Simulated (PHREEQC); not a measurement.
Part of a PHREEQC output (ion-association model, phreeqc.dat) (species under 1e-09 mol/kgw left out):

```
Initial solution 1.

-----------------------------Solution composition------------------------------

	Elements           Molality       Moles

	F                 2.767e-01   2.767e-01
	N(-3)             1.824e-02   1.824e-02
	P                 2.900e-03   2.900e-03
	Si                1.200e-04   1.200e-04

----------------------------Description of solution----------------------------

                                       pH  =   1.915      Charge balance
                                       pe  =   4.000
    Specific Conductance (µS/cm,  20°C)  = 5682
                        Density (g/cm³)  =   1.00076
                               Volume (L)  =   1.00537
                        Activity of water  =   0.995
                 Ionic strength (mol/kgw)  =   3.229e-02
                       Mass of water (kg)  =   1.000e+00
                 Total alkalinity (eq/kg)  =  -2.614e-01
                       Temperature (°C)  =  20.00
                  Electrical balance (eq)  =  -1.361e-17
 Percent error, 100*(Cat-|An|)/(Cat+|An|)  =  -0.00
                               Iterations  =  19
                                  Total H  = 1.113521e+02
                                  Total O  = 5.551782e+01

----------------------------Distribution of species----------------------------

                                               Log       Log       Log    mole V
   Species          Molality    Activity  Molality  Activity     Gamma  cm³/mol

   H+              1.393e-02   1.215e-02    -1.856    -1.915    -0.059      0.00
   H2O             5.551e+01   9.949e-01     1.744    -0.002     0.000     18.05
F             2.767e-01
   HF              2.311e-01   2.329e-01    -0.636    -0.633     0.003     12.26
   F-              1.661e-02   1.397e-02    -1.780    -1.855    -0.075     -1.25
   HF2-            1.413e-02   1.197e-02    -1.850    -1.922    -0.072     21.94
   SiF6-2          1.200e-04   6.285e-05    -3.921    -4.202    -0.281     42.76
N(-3)         1.824e-02
   NH4+            1.824e-02   1.520e-02    -1.739    -1.818    -0.079     17.91
P             2.900e-03
   H3PO4           1.705e-03   1.717e-03    -2.768    -2.765     0.003     47.12
   H2PO4-          1.195e-03   1.020e-03    -2.923    -2.991    -0.069     33.49
   HPO4-2          9.667e-09   5.063e-09    -8.015    -8.296    -0.281      7.39
Si            1.200e-04
   SiF6-2          1.200e-04   6.285e-05    -3.921    -4.202    -0.281     42.76

------------------------------Saturation indices-------------------------------

  Phase               SI** log IAP   log K(293 K,   1 atm)

  Chalcedony      -12.19    -15.80   -3.61  SiO2
  H2(g)           -11.87    -14.96   -3.09  H2
  H2O(g)           -1.64     -0.00    1.63  H2O
  NH3(g)          -11.21     -9.30    1.90  NH3
  O2(g)           -61.25    -64.11   -2.85  O2
  Quartz          -11.74    -15.80   -4.06  SiO2
  SiO2(a)         -13.04    -15.80   -2.75  SiO2

**For a gas, SI = log10(fugacity). Fugacity = pressure * phi / 1 atm.
  For ideal gases, phi = 1.
```

Problem. What share of the P does its main species hold, and what mean charge does dissolved P carry?

Solution. H3PO4 holds 59 % of the P; over all its species the charge per P is -0.41.

Precipitation was switched off in this run. SiF6-2 is the database's only silicon fluoride. Rows of some solids may be left out of the saturation table. The pe isn't typed and stays at its default of 4, so the indices of metals, sulfur and redox gases mean little. The printed conductance leaves out ions that have no diffusion coefficient in the database.
